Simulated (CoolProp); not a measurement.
1-butene at 255.75 K and 0.36 MPa is throttled through a valve to 0.118 MPa with no heat exchange. Each further row changes one setting.

Values from CoolProp's reference Helmholtz-energy equation of state, Lemmon 2005. It is a short technical equation, of lower accuracy than the large ones.

```csv
case,temperature change (K),final phase,final density (kg/m³)
as stated,+0.1,liquid,638
outlet pressure 0.0354 MPa,-13.1,"two-phase, vapour fraction 0.067",14.7
outlet pressure 0.153 MPa,+0.1,liquid,638
```
